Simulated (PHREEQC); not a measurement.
1.1 mol of Quartz (SiO2) reacts with 1 kg of water at 80 °C by the database's rate law, with 3.1 m² per mol, salt factor 1. O2 is buffered at 0.21 atm. CO2 is held at log p = -1.5 (atm). Precipitation was switched off in this run.

All values are PHREEQC results (ion-association model, phreeqc.dat), not measurements.

```csv
time (s),pH,dissolved Si (mol/kgw),SI of Quartz
40000,4.87,7.90e-7,-2.81
63400,4.87,?,-2.61
100000,4.87,1.97e-6,-2.41
159000,4.87,?,-2.21
252000,4.87,?,-2.01
400000,4.87,7.84e-6,-1.81
634000,4.87,?,-1.61
1000000,4.87,?,-1.42
1590000,4.87,3.05e-5,-1.22
2520000,4.87,?,-1.03
4000000,4.87,7.32e-5,-0.84
6340000,4.87,0.000111,-0.66
1.00e7,4.87,0.000164,-0.49
1.59e7,4.87,0.000234,-0.33
2.52e7,4.87,0.000317,-0.20
4.00e7,4.87,0.000400,-0.10
```

Question: Some entries are withheld; supply them.

Answer: 
- 63400, dissolved Si (mol/kgw): 1.25e-6
- 159000, dissolved Si (mol/kgw): 3.13e-6
- 252000, dissolved Si (mol/kgw): 4.96e-6
- 634000, dissolved Si (mol/kgw): 1.24e-5
- 1000000, dissolved Si (mol/kgw): 1.94e-5
- 2520000, dissolved Si (mol/kgw): 4.74e-5

Species that the database lacks are ignored. Away from 25 °C the constants follow the database's enthalpies or fits; those with neither stay at their 25 °C values.
